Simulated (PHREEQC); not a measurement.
Predominance of As at 25 °C: total As 4e-06 mol/kgw, C(4) 0.019, F 0.00054, in an inert sodium salt; pH is set by adding NaOH or an inert acid, and the ionic strength runs from 0.068 to 0.23 mol/kgw over the map. No CO2 enters from the air. The second axis is pe, inside the stability field of water, with full redox equilibrium; C(-4) is shut off. Solids allowed: Arsenolite, As_native. Others were left out.  Each point names the form that holds most of the As.

Computed with PHREEQC (ion-association model, wateq4f.dat).

Task: Which form predominates at each of these points? (1) pH 13, pe 0.5 (Eh 0.03 V); (2) pH 5, pe 12.5 (Eh 0.74 V); (3) pH 5, pe 11 (Eh 0.65 V); (4) pH 13, pe -7 (Eh -0.41 V); (5) pH 1, pe 11 (Eh 0.65 V).

Result: (1) AsO4-3; (2) H2AsO4-; (3) H2AsO4-; (4) AsO4-3; (5) H3AsO4 (aq).

Phases and species missing from the database can't appear, and slow reactions may keep a real system off this map.
